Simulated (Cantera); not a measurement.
A closed system holds: 1 mol (CH3)2SiCl2, 0.11 mol C3H8, 1500 mol H2.

Cantera equilibrium calculation (NASA polynomials, part measured and part estimated; ideal gas, pure solids and liquids). Candidate condensed phases: C, C6H6, C7H8, C8H18, Si, SiC; 109 gas species. The feed counts by its element totals alone. The tables' values for SiCl3 are old estimates. Rates play no part.

Q: What condenses at these points (T in K, P in Pa): (1498, 270); (1273, 1900); (1348, 720); (1423, 100000); (1573, 100000)?

A: 
```json
[
 {"T (K)": "1498", "P in Pa": "270", "condensed phases": "C + SiC", "Si condensed (%)": "100.0"},
 {"T (K)": "1273", "P in Pa": "1900", "condensed phases": "C + SiC", "Si condensed (%)": "100.0"},
 {"T (K)": "1348", "P in Pa": "720", "condensed phases": "C + SiC", "Si condensed (%)": "100.0"},
 {"T (K)": "1423", "P in Pa": "100000", "condensed phases": "SiC", "Si condensed (%)": "100.0"},
 {"T (K)": "1573", "P in Pa": "100000", "condensed phases": "SiC", "Si condensed (%)": "100.0"}
]
```
